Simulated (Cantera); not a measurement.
**Reactions in the system Ca-F-N**

Standard-state values (1 bar) from the NASA 1993 polynomials, evaluated with Cantera. Values are per mole of reaction as written; species without (g) are pure solids or liquids, kept so even where they would boil at 1 bar.

3 Ca + 2 NF3(g) = N2(g) + 3 CaF2

```
T (K)  ΔH° (kJ)  ΔS° (J/K)  ΔG° (kJ)  log10 K  condensed phases
-----  --------  ---------  --------  -------  ----------------
623     -3401.2     -221.1   -3263.5   273.62    Ca(s), CaF2(s)
723     -3401.4     -221.1   -3241.6   234.19    Ca(s), CaF2(s)
823     -3397.8     -216.4   -3219.7   204.34    Ca(s), CaF2(s)
923     -3393.6     -211.6   -3198.3   181.00    Ca(s), CaF2(s)
1023    -3389.1     -207.0   -3177.4   162.23    Ca(s), CaF2(s)
1123    -3410.2     -225.7   -3156.7   146.83    Ca(l), CaF2(s)
1223    -3405.8     -222.0   -3134.3   133.86    Ca(l), CaF2(s)
1323    -3400.5     -217.9   -3112.3   122.88    Ca(l), CaF2(s)
1423    -3394.3     -213.3   -3090.7   113.45    Ca(l), CaF2(s)
1523    -3367.7     -194.9   -3070.8   105.32    Ca(l), CaF2(s)
1623    -3355.2     -186.9   -3051.7    98.21    Ca(l), CaF2(s)
```
